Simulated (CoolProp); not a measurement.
A single-stage vapour-compression cycle with the fluid: evaporating at 272.15 K (dew point), condensing at 342.15 K (bubble point), superheat 5 K, subcooling 8 K, compressor efficiency 0.85, no pressure losses. The same conditions are run with several fluids, on thermodynamics alone (safety and materials aside).

Values from CoolProp's reference Helmholtz-energy equation of state of each fluid (cyclopentane: Gedanitz 2015; ammonia: Gao 2020; propylene: Lemmon 2013; n-perfluoropentane: Gao 2022; R1234ze(E): Thol 2016; R115: Lemmon 2016).

```csv
fluid,cooling COP,pressure ratio,discharge temperature (K),refrigerating effect (kJ/kg),volumetric capacity (kJ/m³)
cyclopentane,?,13.7,367.5,315,131
ammonia,?,7.83,462.2,977,3180
propylene,2.19,5.33,?,218,2540
n-perfluoropentane,1.76,12.4,342.2,37.2,136
R1234ze(E),2.25,7.55,349.3,102,1120
R115,1.66,5.83,344.8,42.3,1360
```

Q: Complete the blanks.

A: 
- cyclopentane, cooling COP: 2.79
- ammonia, cooling COP: 2.52
- propylene, discharge temperature (K): 367.0

The compression ends wet for: n-perfluoropentane.
